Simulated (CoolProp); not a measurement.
The fluid at 213.6 K and 12.2 MPa is throttled through a valve to 6.53 MPa with no heat exchange. The same conditions are run with several fluids, on thermodynamics alone (safety and materials aside).

Model: reference Helmholtz-energy equation of state of each fluid (CF4 (R14): Platzer 1990; R141b: Lemmon 2006; carbonyl sulfide: Lemmon 2006; R1234ze(E): Thol 2016; R236FA: Pan 2012), in CoolProp. The equations of Platzer and Polt are older, rougher fits.

```
fluid             temperature change (K)  final density (kg/m³)
----------------  ----------------------  ---------------------
CF4 (R14)                           -1.0                   1210
R141b                               +2.7                   1390
carbonyl sulfide                    +2.6                   1200
R1234ze(E)                          +2.1                   1410
R236FA                              +2.0                   1620
```
